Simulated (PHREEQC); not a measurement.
PHREEQC input (ion-association model, phreeqc.dat):

```
SOLUTION 1
  temp 23
  units mol/kgw
  pH 7 charge
  N(5) 0.0066
  Cl 0.11
  Cu(2) 0.055
END
```

Output (species under 1e-12 mol/kgw left out):

```
Initial solution 1.

-----------------------------Solution composition------------------------------

	Elements           Molality       Moles

	Cl                1.100e-01   1.100e-01
	Cu(2)             5.500e-02   5.500e-02
	N(5)              6.600e-03   6.600e-03

----------------------------Description of solution----------------------------

                                       pH  =   2.274      Charge balance
                                       pe  =   4.000
    Specific Conductance (µS/cm,  23°C)  = 11709
                        Density (g/cm³)  =   1.00449
                               Volume (L)  =   1.00331
                        Activity of water  =   0.997
                 Ionic strength (mol/kgw)  =   1.622e-01
                       Mass of water (kg)  =   1.000e+00
                 Total alkalinity (eq/kg)  =  -6.600e-03
                       Temperature (°C)  =  23.00
                  Electrical balance (eq)  =   5.650e-12
 Percent error, 100*(Cat-|An|)/(Cat+|An|)  =   0.00
                               Iterations  =   8
                                  Total H  = 1.110190e+02
                                  Total O  = 5.552602e+01

----------------------------Distribution of species----------------------------

                                               Log       Log       Log    mole V
   Species          Molality    Activity  Molality  Activity     Gamma  cm³/mol

   H+              6.600e-03   5.322e-03    -2.180    -2.274    -0.093      0.00
   OH-             2.244e-12   1.626e-12   -11.649   -11.789    -0.140     -3.67
   H2O             5.551e+01   9.971e-01     1.744    -0.001     0.000     18.06
Cl            1.100e-01
   Cl-             1.052e-01   7.702e-02    -0.978    -1.113    -0.136     18.35
   CuCl+           4.500e-03   3.306e-03    -2.347    -2.481    -0.134      1.59
   CuCl2           1.289e-04   1.338e-04    -3.890    -3.874     0.016     28.64
   CuCl3-          4.802e-08   3.528e-08    -7.319    -7.452    -0.134     (0)
   CuCl4-2         4.045e-11   1.300e-11   -10.393   -10.886    -0.493     (0)
Cu(2)         5.500e-02
   Cu+2            5.037e-02   1.760e-02    -1.298    -1.755    -0.457    -25.81
   CuCl+           4.500e-03   3.306e-03    -2.347    -2.481    -0.134      1.59
   CuCl2           1.289e-04   1.338e-04    -3.890    -3.874     0.016     28.64
   CuCl3-          4.802e-08   3.528e-08    -7.319    -7.452    -0.134     (0)
   CuOH+           4.488e-08   3.297e-08    -7.348    -7.482    -0.134     (0)
   Cu2(OH)2+2      1.189e-09   3.895e-10    -8.925    -9.409    -0.485     (0)
   CuCl4-2         4.045e-11   1.300e-11   -10.393   -10.886    -0.493     (0)
   Cu(OH)2         1.243e-11   1.291e-11   -10.905   -10.889     0.016     (0)
N(5)          6.600e-03
   NO3-            6.600e-03   4.709e-03    -2.180    -2.327    -0.147     29.66

------------------------------Saturation indices-------------------------------

  Phase               SI** log IAP   log K(296 K,   1 atm)

  H2(g)           -12.59    -15.69   -3.10  H2
  H2O(g)           -1.56     -0.00    1.55  H2O
  O2(g)           -58.78    -61.65   -2.88  O2

**For a gas, SI = log10(fugacity). Fugacity = pressure * phi / 1 atm.
  For ideal gases, phi = 1.
```

This is a speciation only: nothing precipitates in the calculation. Rows of some solids may be left out of the saturation table. The pe isn't typed and stays at its default of 4, so the indices of metals, sulfur and redox gases mean little. The printed conductance leaves out ions that have no diffusion coefficient in the database.
